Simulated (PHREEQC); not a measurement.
PHREEQC input (ion-association model, phreeqc.dat):

```
SOLUTION 1
  temp 25
  units mmol/kgw
  pH 7 charge
  F 13.02
  N(-3) 6.4
  Si 0.77
END
```

Output (species under 1e-08 mol/kgw left out):

```
Initial solution 1.

-----------------------------Solution composition------------------------------

	Elements           Molality       Moles

	F                 1.302e-02   1.302e-02
	N(-3)             6.400e-03   6.400e-03
	Si                7.700e-04   7.700e-04

----------------------------Description of solution----------------------------

                                       pH  =   3.375      Charge balance
                                       pe  =   4.000
    Specific Conductance (µS/cm,  25°C)  = 867
                        Density (g/cm³)  =   0.99725
                               Volume (L)  =   1.00315
                        Activity of water  =   1.000
                 Ionic strength (mol/kgw)  =   7.627e-03
                       Mass of water (kg)  =   1.000e+00
                 Total alkalinity (eq/kg)  =  -6.620e-03
                       Temperature (°C)  =  25.00
                  Electrical balance (eq)  =  -4.199e-15
 Percent error, 100*(Cat-|An|)/(Cat+|An|)  =  -0.00
                               Iterations  =  17
                                  Total H  = 1.110416e+02
                                  Total O  = 5.550622e+01

----------------------------Distribution of species----------------------------

                                               Log       Log       Log    mole V
   Species          Molality    Activity  Molality  Activity     Gamma  cm³/mol

   H+              4.576e-04   4.218e-04    -3.339    -3.375    -0.035      0.00
   H2O             5.551e+01   9.997e-01     1.744    -0.000     0.000     18.07
F             1.302e-02
   F-              5.258e-03   4.790e-03    -2.279    -2.320    -0.040     -1.26
   HF              3.025e-03   3.030e-03    -2.519    -2.519     0.001     12.50
   SiF6-2          7.691e-04   5.372e-04    -3.114    -3.270    -0.156     42.78
   HF2-            6.105e-05   5.570e-05    -4.214    -4.254    -0.040     22.11
N(-3)         6.400e-03
   NH4+            6.400e-03   5.816e-03    -2.194    -2.235    -0.042     18.01
Si            7.700e-04
   SiF6-2          7.691e-04   5.372e-04    -3.114    -3.270    -0.156     42.78
   H4SiO4          9.252e-07   9.268e-07    -6.034    -6.033     0.001     52.08

------------------------------Saturation indices-------------------------------

  Phase               SI** log IAP   log K(298 K,   1 atm)

  Chalcedony       -2.48     -6.03   -3.55  SiO2
  H2(g)           -14.80    -17.90   -3.10  H2
  H2O(g)           -1.50     -0.00    1.50  H2O
  NH3(g)           -9.90     -8.10    1.80  NH3
  O2(g)           -53.69    -56.58   -2.89  O2
  Quartz           -2.05     -6.03   -3.98  SiO2
  SiO2(a)          -3.32     -6.03   -2.71  SiO2

**For a gas, SI = log10(fugacity). Fugacity = pressure * phi / 1 atm.
  For ideal gases, phi = 1.
```

No solid was allowed to form. Species that the database lacks are ignored. SiF6-2 is the database's only silicon fluoride. Rows of some solids may be left out of the saturation table. The pe isn't typed and stays at its default of 4, so the indices of metals, sulfur and redox gases mean little. The printed conductance leaves out ions that have no diffusion coefficient in the database.
